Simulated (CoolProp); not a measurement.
A simple Rankine cycle with 1-butene: condensing at 291.15 K, boiler at 1.31 MPa, turbine inlet 372.4 K, turbine efficiency 0.7, pump efficiency 0.7, no recuperator. Each further row changes one setting.

The numbers come from the reference Helmholtz-energy equation of state, Lemmon 2005 in CoolProp. It is a short technical equation, of lower accuracy than the large ones.

```json
[
 {"case": "as stated", "thermal efficiency (%)": "10.7", "net work (kJ/kg)": "(withheld)", "heat in (kJ/kg)": "474", "turbine exit temperature (K)": "(withheld)", "volume ratio over the turbine": "(withheld)"},
 {"case": "turbine inlet 392.4 K", "thermal efficiency (%)": "10.7", "net work (kJ/kg)": "55.3", "heat in (kJ/kg)": "517", "turbine exit temperature (K)": "346.8", "volume ratio over the turbine": "5.54"},
 {"case": "condensing temperature 283.15 K", "thermal efficiency (%)": "(withheld)", "net work (kJ/kg)": "(withheld)", "heat in (kJ/kg)": "492", "turbine exit temperature (K)": "318.8", "volume ratio over the turbine": "7.32"},
 {"case": "boiler pressure 0.917 MPa", "thermal efficiency (%)": "8.8", "net work (kJ/kg)": "(withheld)", "heat in (kJ/kg)": "488", "turbine exit temperature (K)": "337.3", "volume ratio over the turbine": "3.82"},
 {"case": "turbine efficiency 0.6", "thermal efficiency (%)": "9.1", "net work (kJ/kg)": "43.0", "heat in (kJ/kg)": "474", "turbine exit temperature (K)": "(withheld)", "volume ratio over the turbine": "5.76"}
]
```

Question: Some entries are withheld; supply them.

Answer: 
- as stated, net work (kJ/kg): 50.6
- as stated, turbine exit temperature (K): 324.7
- as stated, volume ratio over the turbine: 5.67
- condensing temperature 283.15 K, thermal efficiency (%): 11.9
- condensing temperature 283.15 K, net work (kJ/kg): 58.4
- boiler pressure 0.917 MPa, net work (kJ/kg): 42.9
- turbine efficiency 0.6, turbine exit temperature (K): 329.2
